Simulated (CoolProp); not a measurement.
A single-stage vapour-compression cycle with the fluid: evaporating at 202.15 K (dew point), condensing at 272.15 K (bubble point), superheat 0 K, subcooling 5 K, compressor efficiency 0.85, no pressure losses. The same conditions are run with several fluids, on thermodynamics alone (safety and materials aside).

Model: reference Helmholtz-energy equation of state of each fluid (C2F6 (R116): Lemmon 2006; fluoroethane (R161): Wu 2012; nitrous oxide: Lemmon 2006; CH3F (R41): Lemmon 2006; CHF3 (R23): Penoncello 2003), in CoolProp.

| fluid | cooling COP | pressure ratio | discharge temperature (K) | refrigerating effect (kJ/kg) | volumetric capacity (kJ/m³) |
|---|---|---|---|---|---|
| C2F6 (R116) | 1.25 | 12.3 | 277.9 | 43.3 | 552 |
| fluoroethane (R161) | 1.91 | 26.1 | 353.7 | 330 | 154 |
| nitrous oxide | 1.66 | 11.7 | 378.1 | 232 | 1660 |
| CH3F (R41) | 1.73 | 13.3 | 385.9 | 332 | 1060 |
| CHF3 (R23) | 1.63 | 13.2 | 342.0 | 139 | 1140 |
